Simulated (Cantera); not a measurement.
A Cantera script and what it prints.

```python
import numpy as np
import cantera as ct

gas_names = """
    F FO FO2 F2 F2O H HF HOF HO2 H2 H2F2 H2O H2O2 H3F3 H4F4 H5F5 H6F6 H7F7 O OH O2 O3 Si SiF SiF2 SiF3
    SiF4 SiH SiHF3 SiH2 SiH2F2 SiH3 SiH3F SiH4 SiO SiO2 Si2 Si3
""".split()
cond_names = """
    H2O(s) H2O(L) Si(cr) Si(L) SiO2(Lqz) SiO2(hqz) SiO2(L)
""".split()


def load(file, names, dense=False):
    # The tables refer to 1 bar. Condensed volumes are neglected.
    table = {s.name: s for s in ct.Species.list_from_file(file)}
    out = []
    for n in names:
        d = dict(table[n].input_data)
        d["thermo"] = dict(d["thermo"], **{"reference-pressure": 1e5})
        if dense:
            d["equation-of-state"] = {"model": "constant-volume", "density": "1e6 g/cm^3"}
        out.append(ct.Species.from_dict(d))
    return out


gas = ct.Solution(thermo="ideal-gas", species=load("nasa_gas.yaml", gas_names))
cond = {s.name: ct.Solution(thermo="fixed-stoichiometry", species=[s], name=s.name)
        for s in load("nasa_condensed.yaml", cond_names, dense=True)}
atoms = {
    'SiO2': {'Si': 1, 'O': 2},
    'F2': {'F': 2},
    'H2': {'H': 2},
}
top_T = {}  # K; cautious upper limits of use, not melting points


def equilibrate(T, P, feed):
    n = {}
    for name, mol in feed.items():
        for a, k in atoms[name].items():
            n[a] = n.get(a, 0.0) + k * mol
    gas.TPX = T, P, n
    mass = sum(n.values()) * gas.mean_molecular_weight
    gas.equilibrate("TP")
    valid = [c for c in cond.values() if c.min_temp <= T <= top_T.get(c.name, c.max_temp)]
    mix = ct.Mixture([(gas, mass / gas.mean_molecular_weight)] + [(c, 0.0) for c in valid])
    mix.T, mix.P = T, P
    mix.equilibrate("TP", solver="vcs", rtol=1e-11, max_steps=5000)
    return mix


results = []
P = 1700  # Pa
for T in [775, 850, 925, 1000, 1075, 1150, 1225, 1300, 1375, 1450]:
    for m in [1.5, 1.9, 2.5, 3.2, 4.2, 5.4, 7]:
        feed = {'SiO2': 1, 'F2': m, 'H2': 41}  # mol
        mix = equilibrate(T, P, feed)
        results.append((T, P, feed, dict(zip(mix.species_names, mix.species_moles))))

for T, P, feed, n in results:
    print(f"{T:7g} {feed['F2']:10.4g}  " + (" + ".join(c for c in cond_names if n.get(c, 0) > 1e-12) or "gas only"))
```

It prints:

```
    775        1.5  SiO2(Lqz)
    775        1.9  SiO2(Lqz)
    775        2.5  SiO2(Lqz)
    775        3.2  SiO2(Lqz)
    775        4.2  gas only
    775        5.4  gas only
    775          7  gas only
    850        1.5  SiO2(hqz)
    850        1.9  SiO2(hqz)
    850        2.5  SiO2(hqz)
    850        3.2  SiO2(hqz)
    850        4.2  gas only
    850        5.4  gas only
    850          7  gas only
    925        1.5  SiO2(hqz)
    925        1.9  SiO2(hqz)
    925        2.5  SiO2(hqz)
    925        3.2  SiO2(hqz)
    925        4.2  SiO2(hqz)
    925        5.4  gas only
    925          7  gas only
   1000        1.5  SiO2(hqz)
   1000        1.9  SiO2(hqz)
   1000        2.5  SiO2(hqz)
   1000        3.2  SiO2(hqz)
   1000        4.2  SiO2(hqz)
   1000        5.4  SiO2(hqz)
   1000          7  gas only
   1075        1.5  SiO2(hqz)
   1075        1.9  SiO2(hqz)
   1075        2.5  SiO2(hqz)
   1075        3.2  SiO2(hqz)
   1075        4.2  SiO2(hqz)
   1075        5.4  SiO2(hqz)
   1075          7  gas only
   1150        1.5  SiO2(hqz)
   1150        1.9  SiO2(hqz)
   1150        2.5  SiO2(hqz)
   1150        3.2  SiO2(hqz)
   1150        4.2  SiO2(hqz)
   1150        5.4  SiO2(hqz)
   1150          7  SiO2(hqz)
   1225        1.5  SiO2(hqz)
   1225        1.9  SiO2(hqz)
   1225        2.5  SiO2(hqz)
   1225        3.2  SiO2(hqz)
   1225        4.2  SiO2(hqz)
   1225        5.4  SiO2(hqz)
   1225          7  SiO2(hqz)
   1300        1.5  SiO2(hqz)
   1300        1.9  SiO2(hqz)
   1300        2.5  SiO2(hqz)
   1300        3.2  SiO2(hqz)
   1300        4.2  SiO2(hqz)
   1300        5.4  SiO2(hqz)
   1300          7  SiO2(hqz)
   1375        1.5  SiO2(hqz)
   1375        1.9  SiO2(hqz)
   1375        2.5  SiO2(hqz)
   1375        3.2  SiO2(hqz)
   1375        4.2  SiO2(hqz)
   1375        5.4  SiO2(hqz)
   1375          7  SiO2(hqz)
   1450        1.5  SiO2(hqz)
   1450        1.9  SiO2(hqz)
   1450        2.5  SiO2(hqz)
   1450        3.2  SiO2(hqz)
   1450        4.2  SiO2(hqz)
   1450        5.4  SiO2(hqz)
   1450          7  SiO2(hqz)
```

Method: chemical equilibrium by Gibbs-energy minimisation in Cantera with the NASA 1993 tables (ideal gas, pure condensed phases). The tables' values for SiF2, SiF3 are old estimates. The tables hold silica as quartz up to 1696 K and as liquid above; real silica turns to tridymite and cristobalite and melts near 1996 K.
